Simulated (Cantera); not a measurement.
Input: 1 mol C2F6, 0.95 mol Si, 0.52 mol H2, equilibrated at 1000 °C and 10000 Pa.

Method: chemical equilibrium by Gibbs-energy minimisation in Cantera with the NASA 1993 tables (ideal gas, pure condensed phases). Candidate condensed phases: C, C6H6, C7H8, C8H18, Si, SiC; 113 gas species. The feed counts by its element totals alone. Gases not in the tables: C2F6 and larger saturated fluorocarbons. The numbers say what is thermodynamically allowed, not how fast it happens.

Base state: HF 0.456, SiF4 0.417, CF4 0.127 (mole fractions); condensed: C(graphite).

Problem. What changes in the equilibrium state with this change: temperature from 1000 °C to 2350 °C?

Solution. 
```json
[
 {"species": "HF", "before": "0.456", "after": "0.373"},
 {"species": "SiF4", "before": "0.417", "after": "0.337"},
 {"species": "F", "before": "7.21e-8", "after": "0.153"},
 {"species": "CF4", "before": "0.127", "after": "0.00456"},
 {"species": "CF2", "before": "8.80e-7", "after": "0.118"},
 {"species": "CF", "before": "<1e-9", "after": "0.00718"},
 {"species": "SiF3", "before": "1.50e-9", "after": "0.00393"},
 {"species": "H", "before": "<1e-9", "after": "0.000123"},
 {"species": "C3", "before": "<1e-9", "after": "3.08e-5"},
 {"species": "C2F2", "before": "<1e-9", "after": "1.94e-5"},
 {"species": "C(graphite), mol", "before": "1.71", "after": "1.63"}
]
```
The tables' values for SiF3 are old estimates; treat these amounts as uncertain.

Problem. What changes in the equilibrium state with this change: H2 from 0.52 to 0.089 mol?

Solution. 
| species | before | after |
|---|---|---|
| SiF4 | 0.417 | 0.582 |
| CF4 | 0.127 | 0.309 |
| HF | 0.456 | 0.109 |
| C(graphite), mol | 1.71 | 1.49 |
